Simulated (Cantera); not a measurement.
What does this Cantera script print?

```python
import numpy as np
import cantera as ct

gas_names = """
    C CF CF2 CF3 CF4 C2 C2F2 C2F4 C3 C4 C5 F F2
""".split()
cond_names = """
    C(gr)
""".split()


# ... load() reads the species with a 1 bar reference pressure and builds the phases ...
atoms = {
    'c-C4F8': {'C': 4, 'F': 8},
}
top_T = {'C(gr)': 4500}  # K; cautious upper limits of use, not melting points


# ... equilibrate(T, P, feed) seeds the gas with the atoms and calls Mixture.equilibrate('TP', solver="gibbs", rtol=1e-10, max_steps=50000) ...
results = []
feed = {'c-C4F8': 1}  # mol
T = 2998.15  # K
P = 10000  # Pa
mix = equilibrate(T, P, feed)
results.append((T, P, feed, dict(zip(mix.species_names, mix.species_moles))))
print(gas.report(threshold=0.001))
for i in range(1, mix.n_phases):
    print(f"{mix.phase(i).name:16s} {mix.phase_moles(i):12.5e} mol")
```

Output:

```
       temperature   2998.2 K
          pressure   10000 Pa
           density   0.011346 kg/m^3
  mean mol. weight   28.283 kg/kmol
   phase of matter   gas

                          1 kg             1 kmol
                     ---------------   ---------------
          enthalpy        3.8777e+06        1.0967e+08  J
   internal energy        2.9963e+06        8.4746e+07  J
           entropy            9982.3        2.8233e+05  J/K
    Gibbs function       -2.6051e+07       -7.3681e+08  J
 heat capacity c_p            1144.5             32369  J/K
 heat capacity c_v            850.49             24055  J/K

                      mass frac. Y      mole frac. X     chem. pot. / RT
                     ---------------   ---------------   ---------------
                CF          0.082763          0.075487           -26.012
               CF2           0.46287           0.26179           -48.326
               CF3         0.0063164         0.0025889            -70.64
               CF4         0.0032313         0.0010385           -92.954
                C3          0.003897         0.0030589           -11.094
                 F           0.43998           0.65501           -22.314
     [   +7 minor]         0.0009458         0.0010289

C(gr)             1.77738e+00 mol
```

Method: chemical equilibrium by Gibbs-energy minimisation in Cantera with the NASA 1993 tables (ideal gas, pure condensed phases). The feed counts by its element totals alone. Gases not in the tables: C2F6 and larger saturated fluorocarbons.
